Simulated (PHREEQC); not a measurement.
Model water analysis in mmol/kgw, 20 °C, pH 7.36: Na 130; K 6.84; Ca 4.62; Mg 6.12; Cl 122; S(6) 14.4; Alkalinity (meq/kgw) 0.0108; Sr 4.51; Si 0.0195.

Valence states are taken as typed.

Model: Pitzer model, pitzer.dat, run in PHREEQC.

No solid was allowed to form.

### Question
Order these C species by the share of C that they hold, largest first: CO3-2, HCO3-, CO2.

### Answer
HCO3- (92 %), CO2 (7.3 %), CO3-2 (0.29 %)

The pH is 7.36 and the ionic strength 0.189 mol/kgw. The solution is supersaturated, for example in Celestite, so a real one may precipitate; this is no full list.
